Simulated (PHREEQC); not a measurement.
PHREEQC input (Pitzer model, pitzer.dat):

```
SOLUTION 1
  temp 60
  units mol/kgw
  pH 7 charge
  Cl 7.2
  Ca 3.6
END
```

Output:

```
Initial solution 1.

-----------------------------Solution composition------------------------------

	Elements           Molality       Moles

	Ca                3.600e+00   3.600e+00
	Cl                7.200e+00   7.200e+00

----------------------------Description of solution----------------------------

                                       pH  =   4.764      Charge balance
                                       pe  =   4.000
    Specific Conductance (µS/cm,  60°C)  = 233439
                        Density (g/cm³)  =   1.24288
                               Volume (L)  =   1.12605
                        Activity of water  =   0.694
                 Ionic strength (mol/kgw)  =   1.080e+01
                       Mass of water (kg)  =   1.000e+00
                 Total alkalinity (eq/kg)  =   5.008e-15
                       Temperature (°C)  =  60.00
                  Electrical balance (eq)  =  -2.071e-12
 Percent error, 100*(Cat-|An|)/(Cat+|An|)  =  -0.00
                               Iterations  =  10
                         Gamma iterations  =   6
                      Osmotic coefficient  =   1.87807
                         Density of water  =   0.98319
                                  Total H  = 1.110124e+02
                                  Total O  = 5.550622e+01

----------------------------Distribution of species----------------------------

                                                    MacInnes  MacInnes
                                MacInnes       Log       Log       Log    mole V
   Species          Molality    Activity  Molality  Activity     Gamma  cm³/mol

   OH-             1.336e-06   3.891e-09    -5.874    -8.410    -2.536     12.10
   H+              1.336e-06   1.722e-05    -5.874    -4.764     1.110      0.00
   H2O             5.551e+01   6.939e-01     1.744    -0.159     0.000     18.32
Ca            3.600e+00
   Ca+2            3.600e+00   2.959e+01     0.556     1.471     0.915    -11.41
Cl            7.200e+00
   Cl-             7.200e+00   5.221e+00     0.857     0.718    -0.140     20.84

------------------------------Saturation indices-------------------------------

  Phase               SI** log IAP   log K(333 K,   1 atm)

  H2O(g)           -0.87     -0.16    0.71  H2O
  Portlandite     -10.16    -15.35   -5.19  Ca(OH)2

**For a gas, SI = log10(fugacity). Fugacity = pressure * phi / 1 atm.
  For ideal gases, phi = 1.
```

This is a speciation only: nothing precipitates in the calculation. Away from 25 °C the constants follow the database's enthalpies or fits; those with neither stay at their 25 °C values. Rows of some solids may be left out of the saturation table. The pe isn't typed and stays at its default of 4, so the indices of metals, sulfur and redox gases mean little. Solids whose constants lack an enthalpy keep their 25 °C log K in the table.
